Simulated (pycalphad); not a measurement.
**Invariant reactions of Sn-Zn**

Source of the numbers: pycalphad with the COST 507 light-alloy database (1999); pressure 1 atm. The data set is of 1999 and partly superseded.

```tsv
type	reaction on cooling	T (K)	Zn in phase 1 (wt.%)	Zn in phase 2 (wt.%)	Zn in phase 3 (wt.%)
eutectic	liquid → bct (Sn) + hcp (Zn)	471.7	0.33	7.9	99.91
```

Phases 1 to 3 are ordered by rising Zn content. The map covers 350 K to 900 K; reactions that its mapper missed or could not classify are not listed.
